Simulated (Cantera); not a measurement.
**Gas activation for diamond growth**

An isothermal, constant-pressure homogeneous reactor starts with 1.67 % CH₄, 98.2 % H₂, 0.177 % O₂, at 2550 K and 12.8 Torr.

Detailed kinetics in Cantera: GRI-Mech 3.0 (53 species, 325 reactions). GRI-Mech 3.0 stops at C3 and has no aromatics, soot or wall deposition, so with more carbon than oxygen in the feed, carbon stays in small species such as C2H2 where larger ones or solid carbon would form. Radical loss at walls, strong at low pressure, is not modelled.

```tsv
t (s)	x CH₄	x H₂	x O₂	x C₂H	x H₂O₂	x CH₂O	x OH
2.00e-6	0.0167	0.982	0.00177	<1e-12	1.11e-8	2.77e-10	3.62e-8
7.04e-6	0.0166	0.981	0.00176	<1e-12	4.66e-8	3.73e-9	2.43e-7
2.48e-5	0.0164	0.981	0.00175	<1e-12	1.09e-7	4.57e-8	9.70e-7
8.73e-5	0.0158	0.979	0.00167	9.49e-11	1.04e-7	4.94e-7	3.14e-6
0.000307	0.0139	0.971	0.000958	4.10e-8	3.28e-8	9.33e-7	9.48e-6
0.00108	0.00829	0.956	2.64e-6	3.97e-6	4.61e-11	2.96e-7	1.98e-5
0.00381	0.00156	0.946	1.01e-9	2.22e-5	<1e-12	1.12e-7	2.89e-5
0.0134	0.000239	0.934	1.03e-9	3.35e-5	<1e-12	2.23e-8	2.87e-5
0.0472	6.20e-5	0.909	8.26e-11	4.44e-5	<1e-12	2.33e-9	7.99e-6
0.166	3.28e-6	0.855	<1e-12	7.46e-5	<1e-12	4.06e-11	1.59e-10
0.586	1.20e-6	0.790	<1e-12	0.000115	<1e-12	1.85e-11	7.55e-11
2.06	1.04e-6	0.778	<1e-12	0.000122	<1e-12	1.64e-11	7.01e-11
7.26	1.04e-6	0.778	<1e-12	0.000122	<1e-12	1.64e-11	7.01e-11
25.6	1.04e-6	0.778	<1e-12	0.000122	<1e-12	1.64e-11	7.01e-11
90.0	1.04e-6	0.778	<1e-12	0.000122	<1e-12	1.64e-11	7.01e-11
```
x: mole fraction; the columns are a selection and need not sum to one.

Equilibrium at this temperature and pressure: CH₄ 1.05e-6, H₂ 0.778, O₂ <1e-12, C₂H 0.000122, H₂O₂ <1e-12, CH₂O 1.64e-11, OH 7.07e-11 (gas phase only).
